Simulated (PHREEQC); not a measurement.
Predominance of As at 10 °C: total As 0.0001 mol/kgw, Cl 0.0081, in an inert sodium salt; pH is set by adding NaOH or an inert acid, and the ionic strength runs from 0.026 to 0.15 mol/kgw over the map. No CO2 enters from the air. The second axis is pe, inside the stability field of water, with full redox equilibrium. Solids allowed: Arsenolite, As_native. Others were left out.  Each point names the form that holds most of the As.

Equilibrium calculation in PHREEQC: ion-association model, wateq4f.dat.

Task: At pe = 15, how does the predominant form change with pH (grid from 1 to 6, step 1)?

Result: H3AsO4 (aq) at pH 1 to 2; H2AsO4- at pH 3 to 6.

Task: At pe = -3, how does the predominant form change with pH (grid from 4 to 13, step 1)?

Result: As_native (solid) at pH 4 to 6; H3AsO3 (aq) at pH 7 to 8; HAsO4-2 at pH 9 to 11; AsO4-3 at pH 12 to 13.

Phases and species missing from the database can't appear, and slow reactions may keep a real system off this map. Away from 25 °C the constants follow the database's enthalpies or fits; those with neither stay at their 25 °C values. Bromine and chlorine redox is not in the database.
